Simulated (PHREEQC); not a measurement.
Consider water at 25 °C with 0.0013 mol/kgw Na2CO3 and 0.00058 mol/kgw MgSO4. Closed to the air; pH follows from the charge balance.

Model: Pitzer model, pitzer.dat, run in PHREEQC.

This is a speciation only: nothing precipitates in the calculation.

**Question.** Order these C species by the share of C that they hold, largest first: MgCO3, CO3-2, HCO3-.

**Answer.** CO3-2 (59 %), HCO3- (30 %), MgCO3 (11 %)

**Question.** Order these Mg species by the share of Mg that they hold, largest first: MgOH+, Mg+2, MgCO3.

**Answer.** Mg+2 (73 %), MgCO3 (24 %), MgOH+ (2.9 %)

The pH is 10.53 and the ionic strength 0.00523 mol/kgw. The solution is supersaturated, for example in Brucite, Magnesite (slow to form), so a real one may precipitate; this is no full list.
